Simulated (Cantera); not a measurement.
Input: 1 mol Al2O3, a varied amount of MgO, 2 mol H2O, held at 1300 °C and 26.0 Pa.

Equilibrium computed with Cantera from the NASA thermochemical tables; the gas is ideal and each condensed phase is pure. Candidate condensed phases: Al, Al2O3, H2O, Mg, MgAl2O4, MgO, Mg(OH)2; 25 gas species. Mutual solubility and eutectic melting of coexisting phases are not modelled. Condensed phases not in the tables: alloys, solid solutions and most ternary compounds. Equilibrium is a limit: real reactors are often held back by kinetics, nucleation or transport.

Problem. At 1.5 mol MgO, list the 6 most abundant gas species with their mole fractions, and the condensed phases.

Solution. H2O 0.990, H2 0.00576, O2 0.00262, OH 0.00119, H 0.000191, O 3.31e-5. Condensed: MgAl2O4(s) + MgO(s).
